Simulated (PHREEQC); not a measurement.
A solution holds 0.0011 mol/kgw SrCl2, 0.25 mol/kgw Na2SO4 and 3.3e-05 mol/kgw MgSO4, at 25 °C. Closed to the air; pH follows from the charge balance.

Model: ion-association model, phreeqc.dat, run in PHREEQC.

The ionic strength is 0.602 mol/kgw. The activity of water is 0.988. The specific conductance is 29500 µS/cm and the density is 1.028 g/cm³.

```csv
species,molality,activity,log γ
Na+,0.425,0.305,-0.145
SO4-2,0.175,0.0333,-0.720
NaSO4-,0.0746,0.0509,-0.166
Cl-,0.00220,0.00140,-0.195
SrSO4,0.000643,0.000739,0.060
Sr+2,0.000457,0.000114,-0.603
MgSO4,2.19e-5,2.51e-5,0.060
Mg+2,1.11e-5,3.22e-6,-0.539
OH-,3.03e-7,1.88e-7,-0.209
```

No solid was allowed to form. The solution is supersaturated, for example in Celestite, so a real one may precipitate; this is no full list.
